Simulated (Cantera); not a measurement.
Reactions in the system N-Nb-O

Source: NASA polynomial tables (part measured, part estimated), evaluated in Cantera. Values are per mole of reaction as written; species without (g) are pure solids or liquids, kept so even where they would boil at 1 bar. NbO: taken at fixed stoichiometry.

N2O(g) + NbO = NbO2(g) + N2(g)

| T (K) | ΔH° (kJ) | ΔS° (J/K) | ΔG° (kJ) | log10 K |
|---|---|---|---|---|
| 1598 | 115.7 | 173.4 | -161.3 | 5.27 |
| 1648 | 114.5 | 172.6 | -170.0 | 5.39 |
| 1698 | 113.2 | 171.9 | -178.6 | 5.49 |
| 1748 | 111.9 | 171.1 | -187.2 | 5.59 |
| 1798 | 110.6 | 170.4 | -195.7 | 5.69 |
| 1848 | 109.3 | 169.7 | -204.2 | 5.77 |
| 1898 | 108.0 | 168.9 | -212.7 | 5.85 |
| 1948 | 106.6 | 168.2 | -221.1 | 5.93 |
